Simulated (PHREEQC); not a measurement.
PHREEQC input (ion-association model, wateq4f.dat):

```
SOLUTION 1
  temp 45
  units mol/kgw
  pH 7 charge
  S(6) 0.0023042
  Fe(2) 4.2e-06
END
```

Output (species under 1e-12 mol/kgw left out):

```
Initial solution 1.

-----------------------------Solution composition------------------------------

	Elements           Molality       Moles

	Fe(2)             4.200e-06   4.200e-06
	S(6)              2.304e-03   2.304e-03

----------------------------Description of solution----------------------------

                                       pH  =   2.442      Charge balance
                                       pe  =   4.000
                        Activity of water  =   1.000
                 Ionic strength (mol/kgw)  =   5.503e-03
                       Mass of water (kg)  =   1.000e+00
                 Total alkalinity (eq/kg)  =  -4.600e-03
                       Temperature (°C)  =  45.00
                  Electrical balance (eq)  =   1.124e-14
 Percent error, 100*(Cat-|An|)/(Cat+|An|)  =   0.00
                               Iterations  =   8
                                  Total H  = 1.110170e+02
                                  Total O  = 5.551543e+01

----------------------------Distribution of species----------------------------

                                               Log       Log       Log    mole V
   Species          Molality    Activity  Molality  Activity     Gamma  cm³/mol

   H+              3.894e-03   3.617e-03    -2.410    -2.442    -0.032      0.00
   OH-             1.180e-11   1.086e-11   -10.928   -10.964    -0.036     (0)
   H2O             5.551e+01   9.999e-01     1.744    -0.000     0.000     18.19
Fe(2)         4.200e-06
   Fe+2            3.450e-06   2.517e-06    -5.462    -5.599    -0.137     (0)
   FeSO4           7.290e-07   7.299e-07    -6.137    -6.137     0.001     (0)
   FeHSO4+         2.137e-08   1.968e-08    -7.670    -7.706    -0.036     (0)
S(6)          2.304e-03
   SO4-2           1.598e-03   1.157e-03    -2.796    -2.936    -0.140     (0)
   HSO4-           7.055e-04   6.504e-04    -3.151    -3.187    -0.035     (0)
   FeSO4           7.290e-07   7.299e-07    -6.137    -6.137     0.001     (0)
   FeHSO4+         2.137e-08   1.968e-08    -7.670    -7.706    -0.036     (0)

------------------------------Saturation indices-------------------------------

  Phase               SI** log IAP   log K(318 K,   1 atm)

  H2(g)           -12.88    -16.11   -3.23  H2
  H2O(g)           -1.03     -0.00    1.03  H2O
  Melanterite      -6.54     -8.54   -2.00  FeSO4:7H2O
  O2(g)           -51.09    -54.10   -3.01  O2

**For a gas, SI = log10(fugacity). Fugacity = pressure * phi / 1 atm.
  For ideal gases, phi = 1.
```

Precipitation was switched off in this run. Away from 25 °C the constants follow the database's enthalpies or fits; those with neither stay at their 25 °C values. Rows of some solids may be left out of the saturation table. The pe isn't typed and stays at its default of 4, so the indices of metals, sulfur and redox gases mean little. Solids whose constants lack an enthalpy keep their 25 °C log K in the table.
